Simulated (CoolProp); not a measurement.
The fluid at 293.15 K and 0.0845 MPa is compressed adiabatically to 0.627 MPa with isentropic efficiency 0.9. The same conditions are run with several fluids, on thermodynamics alone (safety and materials aside).

Values from CoolProp's reference Helmholtz-energy equation of state of each fluid (R227EA: Lemmon 2016; R410A: Lemmon 2003; isobutane: Bücker 2006; R1234yf: Lemmon 2022; R1234ze(Z): Akasaka 2019). Blends and air are pseudo-pure fits.

| fluid | work (kJ/kg) | final temperature (K) | final density (kg/m³) |
|---|---|---|---|
| R227EA | 32.0 | 338.7 | 42.8 |
| R410A | 84.4 | … | … |
| isobutane | 96.6 | 354.7 | … |
| R1234yf | 49.5 | … | … |
| R1234ze(Z) | 48.4 | 359.7 | 27.6 |

**Question.** Some entries are withheld; supply them.

**Answer.** 
- R410A, final temperature (K): 393.6
- R410A, final density (kg/m³): 14.3
- isobutane, final density (kg/m³): 13.7
- R1234yf, final temperature (K): 352.2
- R1234yf, final density (kg/m³): 26.5
